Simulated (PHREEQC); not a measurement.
Synthetic water in mg/L, 20 °C, pH 3.28, pe 10.1: Na 46.8; K 2.45e-06; Ca 66.9; Mg 25.3; Cl 35.2; S(6) as SO4 246; Ba 0.893; O(0) (dissolved oxygen) 0.238.

Valence states are taken as typed.

The numbers come from PHREEQC with the ion-association model, phreeqc.dat.

Precipitation was switched off in this run.

Question: Estimate the ionic strength, charge-balance error, specific conductance.

Answer: ionic strength 0.0106 mol/kgw; charge-balance error 16.0 %; specific conductance 777 µS/cm.

Question: In which forms is S present?

Answer: SO4-2 81 %, CaSO4 8.8 %, MgSO4 6.5 %, HSO4- 2.7 %, NaSO4- 0.5 % of the S.

Saturation is exceeded, for instance for Barite; the values hold only as long as no solid forms.
